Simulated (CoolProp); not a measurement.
A simple Rankine cycle with R1234yf: condensing at 292.15 K, boiler at 2.52 MPa, turbine inlet 393.2 K, turbine efficiency 0.85, pump efficiency 0.6, no recuperator. Each further row changes one setting.

Computed with CoolProp (reference Helmholtz-energy equation of state, Lemmon 2022).

```tsv
case	thermal efficiency (%)	net work (kJ/kg)	heat in (kJ/kg)	turbine exit temperature (K)	volume ratio over the turbine
as stated	?	?	231	346.7	4.69
condensing temperature 284.15 K	12.5	?	242	340.5	5.95
boiler pressure 1.76 MPa	8.8	21.3	?	360.5	?
turbine efficiency 0.75	9.6	22.2	231	349.9	4.75
```

Task: Some entries are withheld; supply them.

Result: 
- as stated, thermal efficiency (%): 11.1
- as stated, net work (kJ/kg): 25.6
- condensing temperature 284.15 K, net work (kJ/kg): 30.2
- boiler pressure 1.76 MPa, heat in (kJ/kg): 241
- boiler pressure 1.76 MPa, volume ratio over the turbine: 3.11
